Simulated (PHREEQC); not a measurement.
Part of a PHREEQC output (ion-association model, phreeqc.dat) (species under 1e-09 mol/kgw left out):

```
Initial solution 1.

-----------------------------Solution composition------------------------------

	Elements           Molality       Moles

	Cl                1.260e-03   1.260e-03
	Na                7.200e-05   7.200e-05
	S(6)              1.204e-02   1.204e-02
	Zn                1.200e-02   1.200e-02

----------------------------Description of solution----------------------------

                                       pH  =   3.101      Charge balance
                                       pe  =   4.000
    Specific Conductance (µS/cm,  25°C)  = 2021
                        Density (g/cm³)  =   0.99940
                               Volume (L)  =   1.00259
                        Activity of water  =   1.000
                 Ionic strength (mol/kgw)  =   3.282e-02
                       Mass of water (kg)  =   1.000e+00
                 Total alkalinity (eq/kg)  =  -1.260e-03
                       Temperature (°C)  =  25.00
                           Pressure (atm)  = 10.00
                  Electrical balance (eq)  =  -1.936e-11
 Percent error, 100*(Cat-|An|)/(Cat+|An|)  =  -0.00
                               Iterations  =   7
                                  Total H  = 1.110137e+02
                                  Total O  = 5.555436e+01

----------------------------Distribution of species----------------------------

                                               Log       Log       Log    mole V
   Species          Molality    Activity  Molality  Activity     Gamma  cm³/mol

   H+              9.098e-04   7.921e-04    -3.041    -3.101    -0.060      0.00
   H2O             5.551e+01   9.996e-01     1.744    -0.000     0.000     18.06
Cl            1.260e-03
   Cl-             1.246e-03   1.047e-03    -2.904    -2.980    -0.075     18.22
   ZnCl+           1.399e-05   1.179e-05    -4.854    -4.929    -0.075    -13.86
   ZnCl2           1.238e-08   1.247e-08    -7.907    -7.904     0.003    102.02
Na            7.200e-05
   Na+             7.063e-05   5.989e-05    -4.151    -4.223    -0.072     -1.24
   NaSO4-          1.367e-06   1.164e-06    -5.864    -5.934    -0.070     14.99
S(6)          1.204e-02
   SO4-2           7.493e-03   3.879e-03    -2.125    -2.411    -0.286     15.03
   ZnSO4           3.719e-03   3.747e-03    -2.430    -2.426     0.003     21.71
   HSO4-           3.502e-04   2.959e-04    -3.456    -3.529    -0.073     40.39
   Zn(SO4)2-2      2.360e-04   1.203e-04    -3.627    -3.920    -0.293    -12.34
   NaSO4-          1.367e-06   1.164e-06    -5.864    -5.934    -0.070     14.99
Zn            1.200e-02
   Zn+2            8.031e-03   4.169e-03    -2.095    -2.380    -0.285    -24.86
   ZnSO4           3.719e-03   3.747e-03    -2.430    -2.426     0.003     21.71
   Zn(SO4)2-2      2.360e-04   1.203e-04    -3.627    -3.920    -0.293    -12.34
   ZnCl+           1.399e-05   1.179e-05    -4.854    -4.929    -0.075    -13.86
   ZnCl2           1.238e-08   1.247e-08    -7.907    -7.904     0.003    102.02
   ZnOH+           6.811e-09   5.755e-09    -8.167    -8.240    -0.073     (0)

------------------------------Saturation indices-------------------------------

  Phase               SI** log IAP   log K(298 K,  10 atm)

  H2(g)           -14.25    -17.36   -3.11  H2
  H2O(g)           -1.50     -0.00    1.50  H2O
  Halite           -8.77     -7.20    1.57  NaCl
  O2(g)           -54.78    -57.67   -2.90  O2
  Zn(OH)2(e)       -7.68      3.82   11.50  Zn(OH)2

**For a gas, SI = log10(fugacity). Fugacity = pressure * phi / 1 atm.
  For ideal gases, phi = 1.
```

Question: What share of the Zn does its main species hold, and what mean charge does dissolved Zn carry?

Answer: Zn+2 holds 67 % of the Zn; over all its species the charge per Zn is 1.30.

This is a speciation only: nothing precipitates in the calculation. Complexes and solids missing from the database can't appear. Rows of some solids may be left out of the saturation table. The pe isn't typed and stays at its default of 4, so the indices of metals, sulfur and redox gases mean little.
